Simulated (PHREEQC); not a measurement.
PHREEQC input (ion-association model, phreeqc.dat):

```
SOLUTION 1
  temp 25
  units mol/kgw
  pH 7 charge
  S(-2) 0.0057
  Na 0.0114
END
```

Output (species under 1e-12 mol/kgw left out):

```
Initial solution 1.

-----------------------------Solution composition------------------------------

	Elements           Molality       Moles

	Na                1.140e-02   1.140e-02
	S(-2)             5.700e-03   5.700e-03

----------------------------Description of solution----------------------------

                                       pH  =  11.669      Charge balance
                                       pe  =   4.000
    Specific Conductance (µS/cm,  25°C)  = 1854
                        Density (g/cm³)  =   0.99751
                               Volume (L)  =   1.00304
                        Activity of water  =   1.000
                 Ionic strength (mol/kgw)  =   1.181e-02
                       Mass of water (kg)  =   1.000e+00
                 Total alkalinity (eq/kg)  =   1.140e-02
                       Temperature (°C)  =  25.00
                  Electrical balance (eq)  =  -3.352e-13
 Percent error, 100*(Cat-|An|)/(Cat+|An|)  =  -0.00
                               Iterations  =   8
                                  Total H  = 1.110230e+02
                                  Total O  = 5.551151e+01

----------------------------Distribution of species----------------------------

                                               Log       Log       Log    mole V
   Species          Molality    Activity  Molality  Activity     Gamma  cm³/mol

   OH-             5.290e-03   4.722e-03    -2.277    -2.326    -0.049     -4.02
   H+              2.360e-12   2.143e-12   -11.627   -11.669    -0.042      0.00
   H2O             5.551e+01   9.996e-01     1.744    -0.000     0.000     18.07
Na            1.140e-02
   Na+             1.140e-02   1.022e-02    -1.943    -1.991    -0.047     -1.37
S(-2)         5.700e-03
   HS-             5.289e-03   4.722e-03    -2.277    -2.326    -0.049     20.68
   S-2             4.105e-04   2.662e-04    -3.387    -3.575    -0.188     (0)
   H2S             8.822e-08   8.846e-08    -7.054    -7.053     0.001     37.16

------------------------------Saturation indices-------------------------------

  Phase               SI** log IAP   log K(298 K,   1 atm)

  H2(g)           -31.39    -34.49   -3.10  H2
  H2O(g)           -1.50     -0.00    1.50  H2O
  H2S(g)           -6.00    -13.99   -7.99  H2S
  O2(g)           -20.51    -23.40   -2.89  O2
  Sulfur           19.40     24.28    4.88  S

**For a gas, SI = log10(fugacity). Fugacity = pressure * phi / 1 atm.
  For ideal gases, phi = 1.
```

This is a speciation only: nothing precipitates in the calculation. Species that the database lacks are ignored. The database's pK near 12.9 for HS-/S-2 is now thought far too low, so its S-2 is overstated. Rows of some solids may be left out of the saturation table. The pe isn't typed and stays at its default of 4, so the indices of metals, sulfur and redox gases mean little.
